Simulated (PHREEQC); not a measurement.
PHREEQC input (ion-association model, wateq4f.dat):

```
SOLUTION_SPECIES
  PO4-3 + 3H+ = H3PO4  # constants of phreeqc.dat
    -log_k 21.721
    -delta_h -10.1 kJ
SOLUTION 1
  temp 25
  units mol/kgw
  pH 7 charge
  P 0.083
  K 0.0843
END
```

Output (species under 1e-12 mol/kgw left out):

```
Initial solution 1.

-----------------------------Solution composition------------------------------

	Elements           Molality       Moles

	K                 8.430e-02   8.430e-02
	P                 8.300e-02   8.300e-02

----------------------------Description of solution----------------------------

                                       pH  =   5.105      Charge balance
                                       pe  =   4.000
                        Activity of water  =   0.997
                 Ionic strength (mol/kgw)  =   8.553e-02
                       Mass of water (kg)  =   1.000e+00
                 Total alkalinity (eq/kg)  =   1.300e-03
                       Temperature (°C)  =  25.00
                  Electrical balance (eq)  =  -1.915e-12
 Percent error, 100*(Cat-|An|)/(Cat+|An|)  =  -0.00
                               Iterations  =   9
                                  Total H  = 1.111771e+02
                                  Total O  = 5.583822e+01

----------------------------Distribution of species----------------------------

                                               Log       Log       Log    mole V
   Species          Molality    Activity  Molality  Activity     Gamma  cm³/mol

   H+              9.439e-06   7.851e-06    -5.025    -5.105    -0.080      0.00
   OH-             1.644e-09   1.271e-09    -8.784    -8.896    -0.112     (0)
   H2O             5.551e+01   9.972e-01     1.744    -0.001     0.000     18.07
K             8.430e-02
   K+              8.422e-02   6.532e-02    -1.075    -1.185    -0.110     (0)
   KHPO4-          8.213e-05   6.551e-05    -4.085    -4.184    -0.098     (0)
P             8.300e-02
   H2PO4-          8.154e-02   6.504e-02    -1.089    -1.187    -0.098     (0)
   HPO4-2          1.301e-03   5.143e-04    -2.886    -3.289    -0.403     (0)
   KHPO4-          8.213e-05   6.551e-05    -4.085    -4.184    -0.098     (0)
   H3PO4           7.371e-05   7.518e-05    -4.132    -4.124     0.009     (0)
   PO4-3           2.383e-10   2.953e-11    -9.623   -10.530    -0.907     (0)

------------------------------Saturation indices-------------------------------

  Phase               SI** log IAP   log K(298 K,   1 atm)

  H2(g)           -18.21    -21.36   -3.15  H2
  H2O(g)           -1.51     -0.00    1.51  H2O
  O2(g)           -46.77    -49.66   -2.89  O2

**For a gas, SI = log10(fugacity). Fugacity = pressure * phi / 1 atm.
  For ideal gases, phi = 1.
```

This is a speciation only: nothing precipitates in the calculation. Species that the database lacks are ignored. H3PO4, which wateq4f.dat lacks, is added to it with the constant of phreeqc.dat. Rows of some solids may be left out of the saturation table. The pe isn't typed and stays at its default of 4, so the indices of metals, sulfur and redox gases mean little.
